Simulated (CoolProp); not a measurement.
The fluid at 331.23 K and 0.0263 MPa is throttled through a valve to 0.00736 MPa with no heat exchange. The same conditions are run with several fluids, on thermodynamics alone (safety and materials aside).

Model: reference Helmholtz-energy equation of state of each fluid (ethanol: Schroeder 2014; isohexane: Lemmon 2006; R1234ze(E): Thol 2016; R1234yf: Lemmon 2022; chlorine: Thol 2021), in CoolProp.

Question: Rank ethanol, isohexane, R1234ze(E), R1234yf, chlorine by temperature change (K), highest first.

Answer: R1234yf (-0.2), R1234ze(E) (-0.3), chlorine (-0.4), isohexane (-0.6), ethanol (-1.6)

```
fluid       final density (kg/m³)
----------  ---------------------
ethanol                     0.124
isohexane                   0.231
R1234ze(E)                  0.305
R1234yf                     0.305
chlorine                    0.190
```
